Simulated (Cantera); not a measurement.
A closed system holds: 1 mol CHF₃, 0.15 mol Si, at 800 K and 3.00 mbar.

These are equilibrium values from Cantera (NASA tables, ideal gas, pure condensed phases), not measurements of a reactor. Candidate condensed phases: C, C₆H₆, C₇H₈, C₈H₁₈, Si, SiC; 113 gas species. Condensed phases not in the tables: fluorocarbon polymer. Gases not in the tables: C₂F₆ and larger saturated fluorocarbons. Rates play no part.

Base state: HF 0.667, CF₄ 0.233, SiF₄ 0.100 (mole fractions); condensed: C(graphite).

Problem. What changes in the equilibrium state with this change: Si from 0.15 to 0.0079 mol?

Solution. 
```csv
species,before,after
HF,0.667,0.667
CF₄,0.233,0.328
SiF₄,0.100,0.00527
"C(graphite), mol",0.650,0.508
```

Problem. What changes in the equilibrium state with this change: temperature from 800 K to 2100 K?

Solution. 
```csv
species,before,after
HF,0.667,0.559
CF₂,<1e-9,0.137
F,<1e-9,0.121
CF₄,0.233,0.0938
SiF₄,0.100,0.0839
CF₃,<1e-9,0.00400
CF,<1e-9,0.000897
SiF₃,<1e-9,4.07e-5
"C(graphite), mol",0.650,0.579
```
The tables' values for SiF₃ are old estimates; treat these amounts as uncertain.
